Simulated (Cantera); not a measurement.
Feed: 1 mol TiCl4, 0.95 mol NH3, 3.2 mol O2, at 1348 K and 0.00120 bar.

Method: chemical equilibrium by Gibbs-energy minimisation in Cantera with the NASA 1993 tables (ideal gas, pure condensed phases). Candidate condensed phases: H2O, NH4Cl, Ti, TiCl2, TiCl3, TiCl4, TiN, TiO, TiO2, Ti2O3, Ti3O5, Ti4O7; 38 gas species. The numbers say what is thermodynamically allowed, not how fast it happens.

Base state: HCl 0.433, O2 0.339, Cl 0.108, N2 0.0737, Cl2 0.0402, H2O 0.00504, NO 0.000208, ClO 6.67e-5 (mole fractions); condensed: TiO2(rutile).

Question: What changes in the equilibrium state with this change: temperature from 1348 K to 1950 K?

Answer: 
```csv
species,before,after
Cl,0.108,0.289
HCl,0.433,0.288
O2,0.339,0.281
Cl2,0.0402,0.000272
H2O,0.00504,0.0573
N2,0.0737,0.0674
TiO2,<1e-9,7.06e-5
H,1.48e-8,0.000818
H2,4.94e-8,0.000611
O,6.86e-6,0.00690
"TiO2(rutile), mol",1.000,0.999
```
